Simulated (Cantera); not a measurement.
Standard-state values (1 bar) from the NASA 1993 polynomials, evaluated with Cantera. Values are per mole of reaction as written; species without (g) are pure solids or liquids, kept so even where they would boil at 1 bar.

O₃(g) + 3 Ti ⇌ 3 TiO(g)

```json
[
 {"T (K)": "423", "ΔH° (kJ)": "18.9", "ΔS° (J/K)": "362.3", "ΔG° (kJ)": "-134.4", "log10 K": "16.59"},
 {"T (K)": "473", "ΔH° (kJ)": "17.7", "ΔS° (J/K)": "359.8", "ΔG° (kJ)": "-152.4", "log10 K": "16.83"},
 {"T (K)": "523", "ΔH° (kJ)": "16.5", "ΔS° (J/K)": "357.3", "ΔG° (kJ)": "-170.4", "log10 K": "17.01"},
 {"T (K)": "573", "ΔH° (kJ)": "___", "ΔS° (J/K)": "___", "ΔG° (kJ)": "___", "log10 K": "___"},
 {"T (K)": "623", "ΔH° (kJ)": "13.9", "ΔS° (J/K)": "352.8", "ΔG° (kJ)": "-205.9", "log10 K": "17.26"},
 {"T (K)": "673", "ΔH° (kJ)": "12.5", "ΔS° (J/K)": "350.6", "ΔG° (kJ)": "-223.4", "log10 K": "17.34"},
 {"T (K)": "723", "ΔH° (kJ)": "11.0", "ΔS° (J/K)": "348.5", "ΔG° (kJ)": "-240.9", "log10 K": "17.41"},
 {"T (K)": "773", "ΔH° (kJ)": "9.5", "ΔS° (J/K)": "346.4", "ΔG° (kJ)": "-258.3", "log10 K": "17.45"},
 {"T (K)": "823", "ΔH° (kJ)": "7.8", "ΔS° (J/K)": "344.3", "ΔG° (kJ)": "-275.6", "log10 K": "17.49"},
 {"T (K)": "873", "ΔH° (kJ)": "6.1", "ΔS° (J/K)": "342.3", "ΔG° (kJ)": "-292.7", "log10 K": "17.51"},
 {"T (K)": "923", "ΔH° (kJ)": "___", "ΔS° (J/K)": "___", "ΔG° (kJ)": "___", "log10 K": "___"}
]
```

Question: Fill in the missing entries.

Answer: 
- 573, ΔH° (kJ): 15.3
- 573, ΔS° (J/K): 355.0
- 573, ΔG° (kJ): -188.2
- 573, log10 K: 17.15
- 923, ΔH° (kJ): 4.3
- 923, ΔS° (J/K): 340.2
- 923, ΔG° (kJ): -309.8
- 923, log10 K: 17.53
